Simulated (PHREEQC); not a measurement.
## Arsenic or selenium liquor: an equilibrium model

Solution (25 °C): 0.0017 mol/kgw NaAsO2 and 0.029 mol/kgw NaHCO3. Closed to the air; pH follows from the charge balance.

Computed with PHREEQC (ion-association model, wateq4f.dat).

Each row changes one thing in this solution. This is a speciation only: nothing precipitates in the calculation.

```json
[
 {"case": "as made", "pH": "8.69", "ionic strength (mol/kgw)": "0.0311", "HCO3- (mol/kgw)": "0.0273", "CO3-2 (mol/kgw)": "0.00101", "NaHCO3 (mol/kgw)": "0.000332", "NaCO3- (mol/kgw)": "0.000298", "SI of Nahcolite (NaHCO3)": "-2.68", "SI of Natron (Na2CO3:10H2O)": "-5.15"},
 {"case": "NaAsO2 left out", "pH": "8.15", "ionic strength (mol/kgw)": "0.0289", "HCO3- (mol/kgw)": "0.0279", "CO3-2 (mol/kgw)": "0.000293", "NaHCO3 (mol/kgw)": "0.000327", "NaCO3- (mol/kgw)": "8.41e-5", "SI of Nahcolite (NaHCO3)": "-2.69", "SI of Natron (Na2CO3:10H2O)": "-5.72"},
 {"case": "temperature from 25 to 90 °C", "pH": "7.98", "ionic strength (mol/kgw)": "0.0295", "HCO3- (mol/kgw)": "0.0266", "CO3-2 (mol/kgw)": "0.000318", "NaHCO3 (mol/kgw)": "0.000302", "NaCO3- (mol/kgw)": "0.00125", "SI of Nahcolite (NaHCO3)": "-3.21", "SI of Natron (Na2CO3:10H2O)": "-7.79"},
 {"case": "NaAsO2 from 0.0017 to 0.00017 mol/kgw", "pH": "8.23", "ionic strength (mol/kgw)": "0.0291", "HCO3- (mol/kgw)": "0.0279", "CO3-2 (mol/kgw)": "___", "NaHCO3 (mol/kgw)": "0.000328", "NaCO3- (mol/kgw)": "___", "SI of Nahcolite (NaHCO3)": "-2.68", "SI of Natron (Na2CO3:10H2O)": "-5.63"},
 {"case": "0.019 mol/kgw HCl added", "pH": "___", "ionic strength (mol/kgw)": "0.0306", "HCO3- (mol/kgw)": "0.0115", "CO3-2 (mol/kgw)": "1.11e-6", "NaHCO3 (mol/kgw)": "0.000143", "NaCO3- (mol/kgw)": "___", "SI of Nahcolite (NaHCO3)": "-3.04", "SI of Natron (Na2CO3:10H2O)": "-8.09"},
 {"case": "NaHCO3 from 0.029 to 0.0029 mol/kgw", "pH": "9.49", "ionic strength (mol/kgw)": "0.00501", "HCO3- (mol/kgw)": "0.00242", "CO3-2 (mol/kgw)": "0.000442", "NaHCO3 (mol/kgw)": "5.35e-6", "NaCO3- (mol/kgw)": "___", "SI of Nahcolite (NaHCO3)": "-4.47", "SI of Natron (Na2CO3:10H2O)": "-6.92"},
 {"case": "temperature from 25 to 20 °C", "pH": "8.76", "ionic strength (mol/kgw)": "0.0312", "HCO3- (mol/kgw)": "0.0273", "CO3-2 (mol/kgw)": "0.00106", "NaHCO3 (mol/kgw)": "0.000333", "NaCO3- (mol/kgw)": "0.000245", "SI of Nahcolite (NaHCO3)": "-2.63", "SI of Natron (Na2CO3:10H2O)": "-4.93"}
]
```

Task: Some entries are withheld; supply them.

Result: 
- NaAsO2 from 0.0017 to 0.00017 mol/kgw, CO3-2 (mol/kgw): 0.000356
- NaAsO2 from 0.0017 to 0.00017 mol/kgw, NaCO3- (mol/kgw): 0.000102
- 0.019 mol/kgw HCl added, pH: 6.11
- 0.019 mol/kgw HCl added, NaCO3- (mol/kgw): 3.35e-7
- NaHCO3 from 0.029 to 0.0029 mol/kgw, NaCO3- (mol/kgw): 2.79e-5

Species that the database lacks are ignored. At this temperature some constants are extrapolated from 25 °C, and those without enthalpy data are left unchanged.
